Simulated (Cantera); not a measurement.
Formation from one mole of O2

Standard-state values (1 bar) from the NASA 1993 polynomials, evaluated with Cantera. Values are per mole of reaction as written; species without (g) are pure solids or liquids, kept so even where they would boil at 1 bar.

1.333 Fe + O2(g) → 0.6667 Fe2O3

```csv
T (K),ΔH° (kJ),ΔS° (J/K),ΔG° (kJ),log10 K
948,-538.5,-164.0,-383.0,21.10
973,-538.3,-163.8,-378.9,20.34
998,-538.3,-163.8,-374.8,19.62
1023,-538.6,-164.1,-370.7,18.93
1048,-539.6,-165.0,-366.6,18.27
1073,-540.3,-165.7,-362.5,17.65
1098,-540.5,-165.9,-358.3,17.05
1123,-540.3,-165.8,-354.2,16.47
1148,-540.0,-165.5,-350.1,15.93
```

2 Pb + O2(g) → 2 PbO

```csv
T (K),ΔH° (kJ),ΔS° (J/K),ΔG° (kJ),log10 K
948,-436.8,-198.4,-248.7,13.70
973,-436.3,-197.9,-243.8,13.09
998,-435.8,-197.4,-238.8,12.50
1023,-435.2,-196.8,-233.9,11.94
1048,-434.6,-196.3,-229.0,11.41
1073,-434.1,-195.7,-224.1,10.91
1098,-433.4,-195.1,-219.2,10.43
1123,-432.8,-194.6,-214.3,9.97
1148,-432.2,-194.0,-209.5,9.53
```

1.333 Cr + O2(g) → 0.6667 Cr2O3

```tsv
T (K)	ΔH° (kJ)	ΔS° (J/K)	ΔG° (kJ)	log10 K
948	-749.5	-169.7	-588.6	32.43
973	-749.3	-169.5	-584.4	31.37
998	-749.1	-169.3	-580.1	30.36
1023	-748.9	-169.1	-575.9	29.41
1048	-748.7	-169.0	-571.7	28.49
1073	-748.6	-168.8	-567.5	27.62
1098	-748.4	-168.7	-563.2	26.79
1123	-748.3	-168.5	-559.0	26.00
1148	-748.2	-168.4	-554.8	25.24
```

Ti + O2(g) → TiO2

```tsv
T (K)	ΔH° (kJ)	ΔS° (J/K)	ΔG° (kJ)	log10 K
948	-939.6	-177.0	-771.8	42.52
973	-939.4	-176.8	-767.3	41.19
998	-939.2	-176.6	-762.9	39.93
1023	-939.0	-176.4	-758.5	38.73
1048	-938.9	-176.3	-754.1	37.59
1073	-938.8	-176.2	-749.7	36.50
1098	-938.7	-176.1	-745.3	35.45
1123	-938.7	-176.1	-740.9	34.46
1148	-938.8	-176.2	-736.5	33.51
```
